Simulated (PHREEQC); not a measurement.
Part of a PHREEQC output (ion-association model, wateq4f.dat) (species under 1e-09 mol/kgw left out):

```
Initial solution 1.

-----------------------------Solution composition------------------------------

	Elements           Molality       Moles

	B                 2.200e-04   2.200e-04
	Cl                3.320e-01   3.320e-01
	Cu(2)             1.100e-02   1.100e-02
	F                 8.800e-04   8.800e-04
	Na                3.100e-01   3.100e-01

----------------------------Description of solution----------------------------

                                       pH  =   3.312      Charge balance
                                       pe  =   4.000
                        Activity of water  =   0.989
                 Ionic strength (mol/kgw)  =   3.388e-01
                       Mass of water (kg)  =   1.000e+00
                 Total alkalinity (eq/kg)  =  -8.800e-04
                       Temperature (°C)  =  25.00
                  Electrical balance (eq)  =  -8.917e-17
 Percent error, 100*(Cat-|An|)/(Cat+|An|)  =  -0.00
                               Iterations  =   7
                                  Total H  = 1.110140e+02
                                  Total O  = 5.550687e+01

----------------------------Distribution of species----------------------------

                                               Log       Log       Log    mole V
   Species          Molality    Activity  Molality  Activity     Gamma  cm³/mol

   H+              6.266e-04   4.874e-04    -3.203    -3.312    -0.109      0.00
   H2O             5.551e+01   9.889e-01     1.744    -0.005     0.000     18.07
B             2.200e-04
   H3BO3           2.185e-04   2.362e-04    -3.661    -3.627     0.034     (0)
   BF2(OH)2-       1.083e-06   6.818e-07    -5.965    -6.166    -0.201     (0)
   BF3OH-          2.168e-07   1.365e-07    -6.664    -6.865    -0.201     (0)
   BF4-            1.613e-07   1.016e-07    -6.792    -6.993    -0.201     (0)
   BF(OH)3-        5.533e-08   3.484e-08    -7.257    -7.458    -0.201     (0)
Cl            3.320e-01
   Cl-             3.295e-01   2.214e-01    -0.482    -0.655    -0.173     (0)
   CuCl+           2.133e-03   1.448e-03    -2.671    -2.839    -0.168     (0)
   CuCl2           1.593e-04   1.722e-04    -3.798    -3.764     0.034     (0)
   CuCl3-          1.992e-07   1.353e-07    -6.701    -6.869    -0.168     (0)
Cu(2)         1.100e-02
   Cu+2            8.685e-03   2.431e-03    -2.061    -2.614    -0.553     (0)
   CuCl+           2.133e-03   1.448e-03    -2.671    -2.839    -0.168     (0)
   CuCl2           1.593e-04   1.722e-04    -3.798    -3.764     0.034     (0)
   CuF+            2.241e-05   1.639e-05    -4.650    -4.785    -0.136     (0)
   CuCl3-          1.992e-07   1.353e-07    -6.701    -6.869    -0.168     (0)
   CuOH+           7.264e-08   4.932e-08    -7.139    -7.307    -0.168     (0)
   Cu2(OH)2+2      3.717e-09   1.064e-09    -8.430    -8.973    -0.543     (0)
F             8.800e-04
   F-              5.580e-04   3.705e-04    -3.253    -3.431    -0.178     (0)
   HF              2.505e-04   2.709e-04    -3.601    -3.567     0.034     (0)
   NaF             4.400e-05   4.757e-05    -4.357    -4.323     0.034     (0)
   CuF+            2.241e-05   1.639e-05    -4.650    -4.785    -0.136     (0)
   BF2(OH)2-       1.083e-06   6.818e-07    -5.965    -6.166    -0.201     (0)
   HF2-            5.799e-07   3.851e-07    -6.237    -6.414    -0.178     (0)
   BF3OH-          2.168e-07   1.365e-07    -6.664    -6.865    -0.201     (0)
   H2F2            1.768e-07   1.912e-07    -6.752    -6.719     0.034     (0)
   BF4-            1.613e-07   1.016e-07    -6.792    -6.993    -0.201     (0)
   BF(OH)3-        5.533e-08   3.484e-08    -7.257    -7.458    -0.201     (0)
Na            3.100e-01
   Na+             3.100e-01   2.231e-01    -0.509    -0.652    -0.143     (0)
   NaF             4.400e-05   4.757e-05    -4.357    -4.323     0.034     (0)

------------------------------Saturation indices-------------------------------

  Phase               SI** log IAP   log K(298 K,   1 atm)

  Atacamite        -3.30      4.04    7.34  Cu2(OH)3Cl
  Cu(OH)2          -4.64      4.00    8.64  Cu(OH)2
  CuF2             -8.86     -9.48   -0.62  CuF2
  CuF2:2H2O        -4.94     -9.49   -4.55  CuF2:2H2O
  H2(g)           -14.62    -17.77   -3.15  H2
  H2O(g)           -1.51     -0.00    1.51  H2O
  Halite           -2.89     -1.31    1.58  NaCl
  Melanothallite   -7.65     -3.92    3.73  CuCl2
  O2(g)           -53.95    -56.84   -2.89  O2
  Tenorite         -3.61      4.01    7.62  CuO

**For a gas, SI = log10(fugacity). Fugacity = pressure * phi / 1 atm.
  For ideal gases, phi = 1.
```

### Question
What share of the Cu does its main species hold, and what mean charge does dissolved Cu carry?

### Answer
Cu+2 holds 79 % of the Cu; over all its species the charge per Cu is 1.78.

This is a speciation only: nothing precipitates in the calculation. Real BF4- forms and hydrolyses slowly; the run takes it at equilibrium. Rows of some solids may be left out of the saturation table. The pe isn't typed and stays at its default of 4, so the indices of metals, sulfur and redox gases mean little.
